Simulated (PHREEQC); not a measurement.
PHREEQC input (ion-association model, phreeqc.dat):

```
SOLUTION 1
  temp 20
  units mol/kgw
  pH 7 charge
  Cl 0.24
  Mg 0.12
  C(4) 0.00086
  Na 0.00086
END
```

Output (species under 1e-10 mol/kgw left out):

```
Initial solution 1.

-----------------------------Solution composition------------------------------

	Elements           Molality       Moles

	C(4)              8.600e-04   8.600e-04
	Cl                2.400e-01   2.400e-01
	Mg                1.200e-01   1.200e-01
	Na                8.600e-04   8.600e-04

----------------------------Description of solution----------------------------

                                       pH  =   7.555      Charge balance
                                       pe  =   4.000
    Specific Conductance (µS/cm,  20°C)  = 18349
                        Density (g/cm³)  =   1.00770
                               Volume (L)  =   1.00377
                        Activity of water  =   0.994
                 Ionic strength (mol/kgw)  =   3.603e-01
                       Mass of water (kg)  =   1.000e+00
                 Total alkalinity (eq/kg)  =   8.600e-04
                       Total CO2 (mol/kg)  =   8.600e-04
                       Temperature (°C)  =  20.00
                  Electrical balance (eq)  =   8.102e-11
 Percent error, 100*(Cat-|An|)/(Cat+|An|)  =   0.00
                               Iterations  =   7
                                  Total H  = 1.110133e+02
                                  Total O  = 5.550878e+01

----------------------------Distribution of species----------------------------

                                               Log       Log       Log    mole V
   Species          Molality    Activity  Molality  Activity     Gamma  cm³/mol

   OH-             3.690e-07   2.439e-07    -6.433    -6.613    -0.180     -3.43
   H+              3.590e-08   2.789e-08    -7.445    -7.555    -0.110      0.00
   H2O             5.551e+01   9.939e-01     1.744    -0.003     0.000     18.05
C(4)          8.600e-04
   HCO3-           5.632e-04   4.013e-04    -3.249    -3.397    -0.147     25.67
   MgHCO3+         2.512e-04   1.699e-04    -3.600    -3.770    -0.170      5.60
   CO2             2.497e-05   2.713e-05    -4.603    -4.567     0.036     34.19
   MgCO3           1.818e-05   1.975e-05    -4.740    -4.704     0.036    -17.08
   CO3-2           2.351e-06   6.059e-07    -5.629    -6.218    -0.589     -3.42
   NaHCO3          1.335e-07   1.450e-07    -6.875    -6.839     0.036      1.80
   NaCO3-          7.440e-09   5.452e-09    -8.128    -8.263    -0.135      0.62
Cl            2.400e-01
   Cl-             2.400e-01   1.619e-01    -0.620    -0.791    -0.171     18.41
Mg            1.200e-01
   Mg+2            1.197e-01   3.689e-02    -0.922    -1.433    -0.511    -20.56
   MgHCO3+         2.512e-04   1.699e-04    -3.600    -3.770    -0.170      5.60
   MgCO3           1.818e-05   1.975e-05    -4.740    -4.704     0.036    -17.08
   MgOH+           4.098e-06   3.016e-06    -5.387    -5.521    -0.133     (0)
Na            8.600e-04
   Na+             8.599e-04   6.245e-04    -3.066    -3.204    -0.139     -1.01
   NaHCO3          1.335e-07   1.450e-07    -6.875    -6.839     0.036      1.80
   NaCO3-          7.440e-09   5.452e-09    -8.128    -8.263    -0.135      0.62

------------------------------Saturation indices-------------------------------

  Phase               SI** log IAP   log K(293 K,   1 atm)

  CO2(g)           -3.16     -4.57   -1.41  CO2
  H2(g)           -23.15    -26.24   -3.09  H2
  H2O(g)           -1.64     -0.00    1.63  H2O
  Halite           -5.56     -4.00    1.57  NaCl
  O2(g)           -38.70    -41.55   -2.85  O2

**For a gas, SI = log10(fugacity). Fugacity = pressure * phi / 1 atm.
  For ideal gases, phi = 1.
```

This is a speciation only: nothing precipitates in the calculation. Species that the database lacks are ignored. Rows of some solids may be left out of the saturation table. The pe isn't typed and stays at its default of 4, so the indices of metals, sulfur and redox gases mean little.
